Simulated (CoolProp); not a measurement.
A simple Rankine cycle with CF3OCH3 (HFE-143m): condensing at 304.15 K, boiler at 2.32 MPa, turbine inlet 395.3 K, turbine efficiency 0.85, pump efficiency 0.8, no recuperator. Each further row changes one setting.

Model: reference Helmholtz-energy equation of state, Akasaka 2012, in CoolProp.

```tsv
case	thermal efficiency (%)	net work (kJ/kg)	heat in (kJ/kg)	turbine exit temperature (K)	volume ratio over the turbine
as stated	10.0	25.1	250	352.1	3.56
turbine inlet 415.3 K	10.0	27.7	___	373.5	3.47
condensing temperature 296.15 K	___	30.1	262	345.4	4.47
boiler pressure 1.62 MPa	7.4	19.4	261	___	___
turbine efficiency 0.75	8.8	21.9	250	___	___
```

**Question.** What belongs in the gaps?

**Answer.** 
- turbine inlet 415.3 K, heat in (kJ/kg): 277
- condensing temperature 296.15 K, thermal efficiency (%): 11.5
- boiler pressure 1.62 MPa, turbine exit temperature (K): 366.9
- boiler pressure 1.62 MPa, volume ratio over the turbine: 2.39
- turbine efficiency 0.75, turbine exit temperature (K): 355.1
- turbine efficiency 0.75, volume ratio over the turbine: 3.60
